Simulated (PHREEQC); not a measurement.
Part of a PHREEQC output (ion-association model, wateq4f.dat) (species under 1e-09 mol/kgw left out):

```
Initial solution 1.

-----------------------------Solution composition------------------------------

	Elements           Molality       Moles

	Br                1.500e-03   1.500e-03
	N(-3)             6.300e-03   6.300e-03
	Na                1.500e-03   1.500e-03

----------------------------Description of solution----------------------------

                                       pH  =  10.672      Charge balance
                                       pe  =   4.000
                        Activity of water  =   1.000
                 Ionic strength (mol/kgw)  =   1.835e-03
                       Mass of water (kg)  =   1.000e+00
                 Total alkalinity (eq/kg)  =   6.300e-03
                       Temperature (°C)  =  20.00
                  Electrical balance (eq)  =  -1.539e-13
 Percent error, 100*(Cat-|An|)/(Cat+|An|)  =  -0.00
                               Iterations  =   7
                                  Total H  = 1.110320e+02
                                  Total O  = 5.550655e+01

----------------------------Distribution of species----------------------------

                                               Log       Log       Log    mole V
   Species          Molality    Activity  Molality  Activity     Gamma  cm³/mol

   OH-             3.345e-04   3.190e-04    -3.476    -3.496    -0.021     (0)
   H2O             5.551e+01   9.998e-01     1.744    -0.000     0.000     18.05
Br            1.500e-03
   Br-             1.500e-03   1.431e-03    -2.824    -2.844    -0.020     (0)
N(-3)         6.300e-03
   NH3             5.965e-03   5.965e-03    -2.224    -2.224     0.000     (0)
   NH4+            3.345e-04   3.191e-04    -3.476    -3.496    -0.020     (0)
Na            1.500e-03
   Na+             1.500e-03   1.431e-03    -2.824    -2.844    -0.020     (0)

------------------------------Saturation indices-------------------------------

  Phase               SI** log IAP   log K(293 K,   1 atm)

  H2(g)           -29.34    -32.47   -3.13  H2
  H2O(g)           -1.64     -0.00    1.64  H2O
  NH3(g)           -4.10     -2.22    1.87  NH3
  O2(g)           -26.22    -29.08   -2.85  O2

**For a gas, SI = log10(fugacity). Fugacity = pressure * phi / 1 atm.
  For ideal gases, phi = 1.
```

What share of the N does its main species hold, and what mean charge does dissolved N carry?

NH3 holds 95 % of the N; over all its species the charge per N is 0.05.

No solid was allowed to form. Species that the database lacks are ignored. Rows of some solids may be left out of the saturation table. The pe isn't typed and stays at its default of 4, so the indices of metals, sulfur and redox gases mean little.
